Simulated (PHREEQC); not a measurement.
Synthetic water in mg/L, 25 °C, pH 6.88, pe 12.3: Na 2570; K 417; Ca 989; Mg 61; Cl 5790; S(6) as SO4 766; Alkalinity as HCO3 16; Cu(2) 2.21; Zn 156; Ba 2.75; Cd 140; O(0) (dissolved oxygen) 8.32.

Valence states are taken as typed.

Computed with PHREEQC (ion-association model, wateq4f.dat).

ionic strength: 0.209 mol/kgw
activity of water: 0.994
charge-balance error: 1.3 %

```tsv
species	molality	activity	log γ
Cl-	0.163	0.116	-0.150
Na+	0.112	0.0832	-0.130
Ca+2	0.0230	0.00731	-0.498
K+	0.0107	0.00757	-0.150
SO4-2	0.00480	0.00138	-0.541
Mg+2	0.00229	0.000780	-0.469
CaSO4	0.00192	0.00201	0.021
Zn+2	0.00188	0.000609	-0.490
```

No solid was allowed to form. The solution is supersaturated, for example in Barite, Atacamite, so a real one may precipitate; this is no full list. Species that the database lacks are ignored. The database's constant for dissolved Cu(OH)2 is higher than later reviews accept.
